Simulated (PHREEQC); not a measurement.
Part of a PHREEQC output (ion-association model, wateq4f.dat) (species under 1e-09 mol/kgw left out):

```
Initial solution 1.

-----------------------------Solution composition------------------------------

	Elements           Molality       Moles

	Cu(2)             1.900e-03   1.900e-03
	Fe(3)             1.500e-02   1.500e-02
	K                 1.500e-02   1.500e-02
	N(5)              4.500e-02   4.500e-02
	S(6)              1.900e-03   1.900e-03

----------------------------Description of solution----------------------------

                                       pH  =   3.116      Charge balance
                                       pe  =   4.000
                        Activity of water  =   0.999
                 Ionic strength (mol/kgw)  =   8.568e-02
                       Mass of water (kg)  =   1.000e+00
                 Total alkalinity (eq/kg)  =  -1.500e-02
                       Temperature (°C)  =  25.00
                  Electrical balance (eq)  =   3.811e-11
 Percent error, 100*(Cat-|An|)/(Cat+|An|)  =   0.00
                               Iterations  =  10
                                  Total H  = 1.110294e+02
                                  Total O  = 5.566478e+01

----------------------------Distribution of species----------------------------

                                               Log       Log       Log    mole V
   Species          Molality    Activity  Molality  Activity     Gamma  cm³/mol

   H+              9.201e-04   7.652e-04    -3.036    -3.116    -0.080      0.00
   H2O             5.551e+01   9.988e-01     1.744    -0.001     0.000     18.07
Cu(2)         1.900e-03
   Cu+2            1.842e-03   7.702e-04    -2.735    -3.113    -0.379     (0)
   CuSO4           5.798e-05   5.913e-05    -4.237    -4.228     0.009     (0)
   CuOH+           1.289e-08   1.005e-08    -7.890    -7.998    -0.108     (0)
Fe(3)         1.500e-02
   FeOH+2          3.250e-03   1.284e-03    -2.488    -2.891    -0.403     (0)
   Fe2(OH)2+4      1.928e-03   4.437e-05    -2.715    -4.353    -1.638     (0)
   Fe3(OH)4+5      1.865e-03   5.145e-06    -2.729    -5.289    -2.559     (0)
   Fe+3            8.001e-04   1.524e-04    -3.097    -3.817    -0.720     (0)
   FeSO4+          7.924e-04   6.282e-04    -3.101    -3.202    -0.101     (0)
   Fe(OH)2+        6.958e-04   5.549e-04    -3.157    -3.256    -0.098     (0)
   Fe(SO4)2-       6.542e-06   5.168e-06    -5.184    -5.287    -0.102     (0)
   FeHSO4+2        3.305e-06   1.287e-06    -5.481    -5.890    -0.409     (0)
   Fe(OH)3         9.149e-08   9.331e-08    -7.039    -7.030     0.009     (0)
K             1.500e-02
   K+              1.496e-02   1.160e-02    -1.825    -1.935    -0.110     (0)
   KSO4-           3.844e-05   3.066e-05    -4.415    -4.513    -0.098     (0)
N(5)          4.500e-02
   NO3-            4.500e-02   3.446e-02    -1.347    -1.463    -0.116     (0)
S(6)          1.900e-03
   SO4-2           9.592e-04   3.760e-04    -3.018    -3.425    -0.407     (0)
   FeSO4+          7.924e-04   6.282e-04    -3.101    -3.202    -0.101     (0)
   CuSO4           5.798e-05   5.913e-05    -4.237    -4.228     0.009     (0)
   KSO4-           3.844e-05   3.066e-05    -4.415    -4.513    -0.098     (0)
   HSO4-           3.556e-05   2.798e-05    -4.449    -4.553    -0.104     (0)
   Fe(SO4)2-       6.542e-06   5.168e-06    -5.184    -5.287    -0.102     (0)
   FeHSO4+2        3.305e-06   1.287e-06    -5.481    -5.890    -0.409     (0)

------------------------------Saturation indices-------------------------------

  Phase               SI** log IAP   log K(298 K,   1 atm)

  Antlerite        -8.59     -0.30    8.29  Cu3(OH)4SO4
  Brochantite     -12.52      2.82   15.34  Cu4(OH)6SO4
  Chalcanthite     -3.90     -6.54   -2.64  CuSO4:5H2O
  Cu(OH)2          -5.52      3.12    8.64  Cu(OH)2
  Cu2(OH)3NO3      -7.58      1.66    9.24  Cu2(OH)3NO3
  CuOCuSO4        -14.95     -3.42   11.53  CuO:CuSO4
  CuSO4            -9.55     -6.54    3.01  CuSO4
  Fe(OH)3(a)        0.64      5.53    4.89  Fe(OH)3
  Goethite          6.53      5.53   -1.00  FeOOH
  H2(g)           -14.23    -17.38   -3.15  H2
  H2O(g)           -1.51     -0.00    1.51  H2O
  Hematite         15.07     11.06   -4.01  Fe2O3
  Jarosite-K        7.67     -1.54   -9.21  KFe3(SO4)2(OH)6
  JarositeH         2.67     -2.72   -5.39  (H3O)Fe3(SO4)2(OH)6
  Langite         -13.97      2.82   16.79  Cu4(OH)6SO4:H2O
  Maghemite         4.68     11.06    6.39  Fe2O3
  O2(g)           -54.72    -57.62   -2.89  O2
  Tenorite         -4.50      3.12    7.62  CuO

**For a gas, SI = log10(fugacity). Fugacity = pressure * phi / 1 atm.
  For ideal gases, phi = 1.
```

Problem. What share of the Fe does its main species hold, and what mean charge does dissolved Fe carry?

Solution. Fe3(OH)4+5 holds 37 % of the Fe; over all its species the charge per Fe is 1.83.

This is a speciation only: nothing precipitates in the calculation. Saturation is exceeded, for instance for Jarosite-K, Fe(OH)3(a); the values hold only as long as no solid forms. Species that the database lacks are ignored. Rows of some solids may be left out of the saturation table. The pe isn't typed and stays at its default of 4, so the indices of metals, sulfur and redox gases mean little.
